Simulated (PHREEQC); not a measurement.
Part of a PHREEQC output (ion-association model, phreeqc.dat) (species under 1e-09 mol/kgw left out):

```
Initial solution 1.

-----------------------------Solution composition------------------------------

	Elements           Molality       Moles

	Cl                4.000e-05   4.000e-05
	Li                4.000e-05   4.000e-05
	Na                2.010e-01   2.010e-01
	S(6)              1.800e-01   1.800e-01

----------------------------Description of solution----------------------------

                                       pH  =   1.279      Charge balance
                                       pe  =   4.000
    Specific Conductance (µS/cm,  25°C)  = 35098
                        Density (g/cm³)  =   1.02731
                               Volume (L)  =   0.99490
                        Activity of water  =   0.993
                 Ionic strength (mol/kgw)  =   3.238e-01
                       Mass of water (kg)  =   1.000e+00
                 Total alkalinity (eq/kg)  =  -1.590e-01
                       Temperature (°C)  =  25.00
                           Pressure (atm)  = 300.00
                  Electrical balance (eq)  =   1.962e-12
 Percent error, 100*(Cat-|An|)/(Cat+|An|)  =   0.00
                               Iterations  =   8
                                  Total H  = 1.111714e+02
                                  Total O  = 5.622622e+01

----------------------------Distribution of species----------------------------

                                               Log       Log       Log    mole V
   Species          Molality    Activity  Molality  Activity     Gamma  cm³/mol

   H+              6.732e-02   5.266e-02    -1.172    -1.279    -0.107      0.00
   H2O             5.551e+01   9.927e-01     1.744    -0.003     0.000     17.83
Cl            4.000e-05
   Cl-             4.000e-05   2.736e-05    -4.398    -4.563    -0.165     18.71
Li            4.000e-05
   Li+             3.648e-05   2.674e-05    -4.438    -4.573    -0.135     -0.21
   LiSO4-          3.520e-06   2.504e-06    -5.453    -5.601    -0.148     (0)
Na            2.010e-01
   Na+             1.846e-01   1.350e-01    -0.734    -0.870    -0.136      0.08
   NaSO4-          1.644e-02   1.184e-02    -1.784    -1.926    -0.142     16.92
S(6)          1.800e-01
   HSO4-           9.168e-02   6.742e-02    -1.038    -1.171    -0.134     40.13
   SO4-2           7.187e-02   1.786e-02    -1.143    -1.748    -0.605     15.18
   NaSO4-          1.644e-02   1.184e-02    -1.784    -1.926    -0.142     16.92
   LiSO4-          3.520e-06   2.504e-06    -5.453    -5.601    -0.148     (0)

------------------------------Saturation indices-------------------------------

  Phase               SI** log IAP   log K(298 K, 300 atm)

  H2(g)           -10.61    -13.86   -3.25  H2
  H2O(g)           -1.41     -0.00    1.41  H2O
  Halite           -7.05     -5.43    1.61  NaCl
  O2(g)           -61.89    -64.94   -3.05  O2

**For a gas, SI = log10(fugacity). Fugacity = pressure * phi / 1 atm.
  For ideal gases, phi = 1.
```

What share of the S does its main species hold, and what mean charge does dissolved S carry?

HSO4- holds 51 % of the S; over all its species the charge per S is -1.40.

This is a speciation only: nothing precipitates in the calculation. Under pressure, the constants of complexes without a molar volume in the database are unreliable. Rows of some solids may be left out of the saturation table. The pe isn't typed and stays at its default of 4, so the indices of metals, sulfur and redox gases mean little. Solids without a molar volume get a wrong pressure term in the table.
